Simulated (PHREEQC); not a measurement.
PHREEQC input (ion-association model, phreeqc.dat):

```
SOLUTION 1
  temp 25
  units mol/kgw
  pH 7 charge
  Na 0.21
  B 0.0014
  P 4.7e-05
  K 0.000141
END
```

Output (species under 1e-08 mol/kgw left out):

```
Initial solution 1.

-----------------------------Solution composition------------------------------

	Elements           Molality       Moles

	B                 1.400e-03   1.400e-03
	K                 1.410e-04   1.410e-04
	Na                2.100e-01   2.100e-01
	P                 4.700e-05   4.700e-05

----------------------------Description of solution----------------------------

                                       pH  =  13.164      Charge balance
                                       pe  =   4.000
    Specific Conductance (µS/cm,  25°C)  = 40646
                        Density (g/cm³)  =   1.00641
                               Volume (L)  =   1.00205
                        Activity of water  =   0.993
                 Ionic strength (mol/kgw)  =   2.103e-01
                       Mass of water (kg)  =   1.000e+00
                 Total alkalinity (eq/kg)  =   2.101e-01
                       Temperature (°C)  =  25.00
                  Electrical balance (eq)  =  -6.381e-16
 Percent error, 100*(Cat-|An|)/(Cat+|An|)  =  -0.00
                               Iterations  =  11
                                  Total H  = 1.112238e+02
                                  Total O  = 5.571921e+01

----------------------------Distribution of species----------------------------

                                               Log       Log       Log    mole V
   Species          Molality    Activity  Molality  Activity     Gamma  cm³/mol

   OH-             2.086e-01   1.466e-01    -0.681    -0.834    -0.153     -3.48
   H2O             5.551e+01   9.929e-01     1.744    -0.003     0.000     18.07
B             1.400e-03
   H2BO3-          1.400e-03   1.042e-03    -2.854    -2.982    -0.128     (0)
   H3BO3           1.183e-07   1.241e-07    -6.927    -6.906     0.021     39.23
K             1.410e-04
   K+              1.410e-04   9.982e-05    -3.851    -4.001    -0.150      9.35
Na            2.100e-01
   Na+             2.100e-01   1.565e-01    -0.678    -0.805    -0.128     -0.92
   NaHPO4-         1.387e-07   1.031e-07    -6.858    -6.987    -0.129     48.57
P             4.700e-05
   PO4-3           4.571e-05   2.221e-06    -4.340    -5.653    -1.313    -19.82
   HPO4-2          1.154e-06   3.376e-07    -5.938    -6.472    -0.534      8.32
   NaHPO4-         1.387e-07   1.031e-07    -6.858    -6.987    -0.129     48.57

------------------------------Saturation indices-------------------------------

  Phase               SI** log IAP   log K(298 K,   1 atm)

  H2(g)           -34.38    -37.48   -3.10  H2
  H2O(g)           -1.51     -0.00    1.50  H2O
  O2(g)           -14.54    -17.43   -2.89  O2

**For a gas, SI = log10(fugacity). Fugacity = pressure * phi / 1 atm.
  For ideal gases, phi = 1.
```

This is a speciation only: nothing precipitates in the calculation. Complexes and solids missing from the database can't appear. Rows of some solids may be left out of the saturation table. The pe isn't typed and stays at its default of 4, so the indices of metals, sulfur and redox gases mean little.
